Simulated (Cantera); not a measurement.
Charge: 1 mol SiCl4, a varied amount of HCl, 1.8 mol H2, 0.12 mol C2H2, held at 50.3 Torr.

Equilibrium computed with Cantera from the NASA thermochemical tables; the gas is ideal and each condensed phase is pure. Candidate condensed phases: C, C6H6, C7H8, C8H18, Si, SiC; 109 gas species. The tables' values for SiCl3 are old estimates. Equilibrium is a limit: real reactors are often held back by kinetics, nucleation or transport.

Stable condensed phases, one row left out:

```
T in K \ n(HCl) in mol
         0.36 0.49 0.67 0.92  1.3  1.7  2.4
   1875     A    A    A    A    B    B    B
   1800     A    A    A    A    A    B    B
   1725     C    C    A    A    A    A    B
   1650     C    C    C    C    A    A    A
   1575     C    C    C    C    C    A    A
   1500     C    C    C    C    C    A    A
   1425     C    C    C    C    C    A    A
   1275     C    C    C    A    A    A    B
   1200     A    A    A    A    A    B    B
   1125     A    A    A    A    B    B    B
   1050     A    A    A    B    B    B    B
    975     A    B    B    B    B    B    B
```

A: C + SiC; B: C; C: SiC.

Question: Give the row for 1350 K.

Answer: 0.36: SiC; 0.49: SiC; 0.67: SiC; 0.92: SiC; 1.3: C + SiC; 1.7: C + SiC; 2.4: C + SiC.
